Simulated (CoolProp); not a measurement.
A single-stage vapour-compression cycle with R1234ze(Z): evaporating at 298.15 K (dew point), condensing at 339.15 K (bubble point), superheat 5 K, subcooling 5 K, compressor efficiency 0.8, no pressure losses. Each further row changes one setting.

Computed with CoolProp (reference Helmholtz-energy equation of state, Akasaka 2019).

```csv
case,cooling COP,pressure ratio,discharge temperature (K),refrigerating effect (kJ/kg),volumetric capacity (kJ/m³)
as stated,5.05,3.41,349.1,163,1400
evaporating temperature 303.15 K,…,…,348.2,166,1680
condensing temperature 334.15 K,5.90,…,343.9,170,1460
subcooling 10 K,…,3.41,349.1,170,1460
superheat 15 K,5.10,3.41,…,172,1420
compressor efficiency 0.7,4.42,3.41,…,163,1400
```

Problem. What belongs in the gaps?

Solution. 
- evaporating temperature 303.15 K, cooling COP: 5.97
- evaporating temperature 303.15 K, pressure ratio: 2.88
- condensing temperature 334.15 K, pressure ratio: 2.99
- subcooling 10 K, cooling COP: 5.26
- superheat 15 K, discharge temperature (K): 359.0
- compressor efficiency 0.7, discharge temperature (K): 353.4
